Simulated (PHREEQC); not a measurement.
PHREEQC input (ion-association model, phreeqc.dat):

```
SOLUTION 1
  temp 25
  units mol/kgw
  pH 7 charge
  B 0.0046
  P 0.075
  Na 0.15
END
```

Output:

```
Initial solution 1.

-----------------------------Solution composition------------------------------

	Elements           Molality       Moles

	B                 4.600e-03   4.600e-03
	Na                1.500e-01   1.500e-01
	P                 7.500e-02   7.500e-02

----------------------------Description of solution----------------------------

                                       pH  =   8.574      Charge balance
                                       pe  =   4.000
    Specific Conductance (µS/cm,  25°C)  = 10032
                        Density (g/cm³)  =   1.00705
                               Volume (L)  =   1.00385
                        Activity of water  =   0.996
                 Ionic strength (mol/kgw)  =   2.128e-01
                       Mass of water (kg)  =   1.000e+00
                 Total alkalinity (eq/kg)  =   7.500e-02
                       Temperature (°C)  =  25.00
                  Electrical balance (eq)  =  -3.678e-12
 Percent error, 100*(Cat-|An|)/(Cat+|An|)  =  -0.00
                               Iterations  =   8
                                  Total H  = 1.111012e+02
                                  Total O  = 5.582002e+01

----------------------------Distribution of species----------------------------

                                               Log       Log       Log    mole V
   Species          Molality    Activity  Molality  Activity     Gamma  cm³/mol

   OH-             5.388e-06   3.782e-06    -5.269    -5.422    -0.154     -3.47
   H+              3.353e-09   2.666e-09    -8.475    -8.574    -0.100      0.00
   H2O             5.551e+01   9.962e-01     1.744    -0.002     0.000     18.07
B             4.600e-03
   H3BO3           3.526e-03   3.703e-03    -2.453    -2.431     0.021     39.23
   H2BO3-          1.074e-03   7.991e-04    -2.969    -3.097    -0.128     (0)
H(0)          9.585e-29
   H2              4.792e-29   5.033e-29   -28.319   -28.298     0.021     28.61
Na            1.500e-01
   Na+             1.444e-01   1.075e-01    -0.840    -0.968    -0.128     -0.91
   NaHPO4-         5.613e-03   4.167e-03    -2.251    -2.380    -0.129     48.77
   NaOH            3.872e-17   4.067e-17   -16.412   -16.391     0.021     (0)
O(0)          3.110e-36
   O2              1.555e-36   1.633e-36   -35.808   -35.787     0.021     30.40
P             7.500e-02
   HPO4-2          6.817e-02   1.987e-02    -1.166    -1.702    -0.535      8.33
   NaHPO4-         5.613e-03   4.167e-03    -2.251    -2.380    -0.129     48.77
   H2PO4-          1.149e-03   8.533e-04    -2.940    -3.069    -0.129     33.85
   PO4-3           6.991e-05   3.359e-06    -4.155    -5.474    -1.318    -19.80
   H3PO4           3.190e-10   3.350e-10    -9.496    -9.475     0.021     47.41

------------------------------Saturation indices-------------------------------

  Phase               SI** log IAP   log K(298 K,   1 atm)

  H2(g)           -25.20    -28.30   -3.10  H2
  H2O(g)           -1.50     -0.00    1.50  H2O
  O2(g)           -32.89    -35.79   -2.89  O2

**For a gas, SI = log10(fugacity). Fugacity = pressure * phi / 1 atm.
  For ideal gases, phi = 1.
```

No solid was allowed to form. Species that the database lacks are ignored. Rows of some solids may be left out of the saturation table. The pe isn't typed and stays at its default of 4, so the indices of metals, sulfur and redox gases mean little. The printed conductance leaves out ions that have no diffusion coefficient in the database.
